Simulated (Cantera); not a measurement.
Input (Python, Cantera) and output of one run.

```python
import numpy as np
import cantera as ct

gas_names = """
    C CCL CCL2 CCL3 CCL4 CH CHCL CHCL3 CH2 CH2CL2 CH3 CH3CL CH4 C2 C2CL2 C2CL4 C2CL6 C2H C2HCL
    C2H2,acetylene C2H2,vinylidene C2H3,vinyl C2H4 C2H5 C2H6 C3 C3H3,propargyl C3H4,allene C3H4,propyne
    C3H4,cyclo- C3H5,allyl C3H6,propylene C3H6,cyclo- C3H7,n-propyl C3H7,i-propyl C3H8 C4 C4H2
    C4H4,1,3-cyclo- C4H6,butadiene C4H6,2-butyne C4H6,cyclo- C4H8,1-butene C4H8,cis2-buten
    C4H8,tr2-butene C4H8,isobutene C4H8,cyclo- C4H9,n-butyl C4H9,i-butyl C4H9,s-butyl C4H9,t-butyl
    C4H10,isobutane C4H10,n-butane C5 C5H6,1,3cyclo- C5H8,cyclo- C5H10,1-pentene C5H10,cyclo-
    C5H11,pentyl C5H11,t-pentyl C5H12,n-pentane C5H12,i-pentane CH3C(CH3)2CH3 C6H2 C6H5,phenyl C6H6
    C6H10,cyclo- C6H12,1-hexene C6H12,cyclo- C6H13,n-hexyl C7H7,benzyl C7H8 C7H14,1-heptene
    C7H15,n-heptyl C7H16,n-heptane C8H8,styrene C8H10,ethylbenz C8H16,1-octene C8H17,n-octyl
    C8H18,isooctane C8H18,n-octane C9H19,n-nonyl C10H8,naphthale C10H21,n-decyl C12H9,o-bipheny
    C12H10,bipheny CL CL2 H HCL H2 Si SiC SiC2 SiC4H12 SiCL SiCL2 SiCL3 SiCL4 SiH SiHCL3 SiH2 SiH2CL2
    SiH3 SiH3CL SiH4 Si2 Si2C Si3
""".split()
cond_names = """
    C(gr) C6H6(L) C7H8(L) C8H18(L),n-octa Si(cr) Si(L) SiC(b)
""".split()


def load(file, names, dense=False):
    # The tables refer to 1 bar. Condensed volumes are neglected.
    table = {s.name: s for s in ct.Species.list_from_file(file)}
    out = []
    for n in names:
        d = dict(table[n].input_data)
        d["thermo"] = dict(d["thermo"], **{"reference-pressure": 1e5})
        if dense:
            d["equation-of-state"] = {"model": "constant-volume", "density": "1e6 g/cm^3"}
        out.append(ct.Species.from_dict(d))
    return out


gas = ct.Solution(thermo="ideal-gas", species=load("nasa_gas.yaml", gas_names))
cond = {s.name: ct.Solution(thermo="fixed-stoichiometry", species=[s], name=s.name)
        for s in load("nasa_condensed.yaml", cond_names, dense=True)}
atoms = {
    'CH3SiCl3': {'C': 1, 'H': 3, 'Si': 1, 'CL': 3},
    'C3H8': {'C': 3, 'H': 8},
    'H2': {'H': 2},
}
top_T = {'C(gr)': 4500, 'SiC(b)': 3050}  # K; cautious upper limits of use, not melting points


def equilibrate(T, P, feed):
    n = {}
    for name, mol in feed.items():
        for a, k in atoms[name].items():
            n[a] = n.get(a, 0.0) + k * mol
    gas.TPX = T, P, n
    mass = sum(n.values()) * gas.mean_molecular_weight
    gas.equilibrate("TP")
    valid = [c for c in cond.values() if c.min_temp <= T <= top_T.get(c.name, c.max_temp)]
    mix = ct.Mixture([(gas, mass / gas.mean_molecular_weight)] + [(c, 0.0) for c in valid])
    mix.T, mix.P = T, P
    mix.equilibrate("TP", solver="vcs", rtol=1e-11, max_steps=5000)
    return mix


results = []
feed = {'CH3SiCl3': 1, 'C3H8': 0.033, 'H2': 110}  # mol
P = 1000  # Pa
for T in [923, 1023, 1123, 1223, 1323, 1423, 1523, 1623, 1723, 1823]:
    mix = equilibrate(T, P, feed)
    results.append((T, P, feed, dict(zip(mix.species_names, mix.species_moles))))

top = {s: max(r[3][s] / sum(r[3][g] for g in gas_names) for r in results) for s in gas_names}
cols = sorted((s for s in top if top[s] > 1e-05), key=lambda s: -top[s])[:5]
seen = [c for c in cond_names if any(r[3].get(c, 0) > 1e-12 for r in results)]
print("log10 of partial pressures in bar; condensed amounts in mol")
print(f"{'T/K':>10s}" + "".join(f"{s[:9]:>10s}" for s in cols + seen))
for T, P, feed, n in results:
    ng = sum(n[g] for g in gas_names)
    print(f"{T:10.4g}" + "".join(f"{np.log10(max(n[s] / ng * P / 1e5, 1e-99)):10.3f}" for s in cols)
          + "".join(f"{n.get(c, 0):10.4g}" for c in seen))
```

Output:

```
log10 of partial pressures in bar; condensed amounts in mol
       T/K        H2       HCL         H       CH4 C2H2,acet     C(gr)    SiC(b)
       923    -2.012    -3.587   -10.617    -4.980   -12.582         0    0.9807
      1023    -2.012    -3.577    -9.389    -5.149   -10.691   0.01966    0.9991
      1123    -2.012    -3.576    -8.377    -5.556    -9.669   0.06788    0.9997
      1223    -2.012    -3.577    -7.528    -5.899    -8.817   0.08512    0.9996
      1323    -2.012    -3.577    -6.806    -6.191    -8.095    0.0923    0.9992
      1423    -2.012    -3.577    -6.184    -6.443    -7.476   0.09547    0.9987
      1523    -2.012    -3.577    -5.642    -6.661    -6.939   0.09605    0.9979
      1623    -2.012    -3.578    -5.166    -6.853    -6.470     0.093    0.9967
      1723    -2.012    -3.579    -4.745    -7.022    -6.056   0.08295     0.995
      1823    -2.014    -3.581    -4.370    -7.174    -5.689   0.06001    0.9916
```

Method: chemical equilibrium by Gibbs-energy minimisation in Cantera with the NASA 1993 tables (ideal gas, pure condensed phases). The feed counts by its element totals alone.
